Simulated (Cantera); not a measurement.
A perfectly stirred reactor is fed with 2.57 % C2H6, 20.5 % O2, 77.0 % N2, at 940000 Pa; it is adiabatic with a 575 K inlet, and is followed from long to short residence time, starting on the burning branch (τ in s: 0.039, 0.014, 0.0051, 0.0019, 0.00068, 0.00025, 9e-05, 3.3e-05, 1.2e-05, 4.3e-06).

Model: GRI-Mech 3.0 (53 species, 325 reactions), integrated in Cantera.

x: mole fraction; the columns are a selection and need not sum to one.

| τ (s) | T (K) | x C2H6 | x O2 | x CH2 | x CH4 | x NO | x H |
|---|---|---|---|---|---|---|---|
| 0.039 | 1607 | 2.53e-6 | 0.113 | [?] | 2.00e-7 | 2.49e-6 | 4.36e-7 |
| 0.014 | 1603 | 5.39e-6 | 0.113 | [?] | 3.71e-7 | 2.49e-6 | 1.11e-6 |
| 0.0051 | 1597 | 1.15e-5 | 0.114 | [?] | 7.66e-7 | 2.25e-6 | 2.80e-6 |
| 0.0019 | 1584 | 2.57e-5 | 0.115 | [?] | 1.89e-6 | 1.58e-6 | 6.71e-6 |
| 0.00068 | 1533 | 8.95e-5 | 0.118 | [?] | 1.01e-5 | 4.74e-7 | 1.43e-5 |
| 0.00025 | 575 | 0.0257 | 0.205 | <1e-12 | <1e-12 | <1e-12 | <1e-12 |
| 9.0e-5 | 575 | 0.0257 | 0.205 | <1e-12 | <1e-12 | <1e-12 | <1e-12 |
| 3.3e-5 | 575 | 0.0257 | 0.205 | <1e-12 | <1e-12 | <1e-12 | <1e-12 |
| 1.2e-5 | 575 | 0.0257 | 0.205 | <1e-12 | <1e-12 | <1e-12 | <1e-12 |
| 4.3e-6 | 575 | 0.0257 | 0.205 | <1e-12 | <1e-12 | <1e-12 | <1e-12 |

Complete the blanks.


- 0.039, x CH2: 1.23e-9
- 0.014, x CH2: 3.50e-9
- 0.0051, x CH2: 1.01e-8
- 0.0019, x CH2: 2.85e-8
- 0.00068, x CH2: 7.29e-8
